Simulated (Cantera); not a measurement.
## Thermodynamics of silicon carbide growth, feed (CH3)2SiCl2 + C3H8 + H2

Feed: 1 mol (CH3)2SiCl2, 0.11 mol C3H8, 1500 mol H2.

These are equilibrium values from Cantera (NASA tables, ideal gas, pure condensed phases), not measurements of a reactor. Candidate condensed phases: C, C6H6, C7H8, C8H18, Si, SiC; 109 gas species. The feed counts by its element totals alone. The tables' values for SiCl3 are old estimates. Kinetics and transport are ignored.

Stable condensed phases:

```
T in °C \ P in Pa
            100    270    720   1900   5200  14000  37000 100000
   1375       A      A      A      A      A      A      A      B
   1300       A      A      A      A      A      A      A      B
   1225       A      A      A      A      A      A      B      B
   1150       A      A      A      A      A      A      B      B
   1075       A      A      A      A      A      A      B      B
   1000       A      A      A      A      A      B      B      B
    925       A      A      A      A      A      B      B      B
    850       A      A      A      A      B      B      B      B
    775       A      A      A      B      B      B      B      B
    700       A      A      B      B      B      B      B      B
```

A: C + SiC; B: SiC.
